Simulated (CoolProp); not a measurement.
A simple Rankine cycle with R1234ze(E): condensing at 310.15 K, boiler at 2.29 MPa, turbine inlet 364.3 K, turbine efficiency 0.8, pump efficiency 0.8, no recuperator. Each further row changes one setting.

Computed with CoolProp (reference Helmholtz-energy equation of state, Thol 2016).

| case | thermal efficiency (%) | net work (kJ/kg) | heat in (kJ/kg) | turbine exit temperature (K) | volume ratio over the turbine |
|---|---|---|---|---|---|
| as stated | 8.6 | 15.9 | 184 | 320.6 | 3.79 |
| turbine inlet 384.3 K | 8.8 | 18.6 | 212 | 345.1 | 3.53 |
| condensing temperature 302.15 K | 9.9 | 19.3 | 195 | 314.3 | 4.80 |
| boiler pressure 1.6 MPa | 6.5 | 12.9 | 199 | 338.3 | 2.38 |
| turbine efficiency 0.7 | 7.4 | 13.7 | 184 | 322.8 | 3.84 |
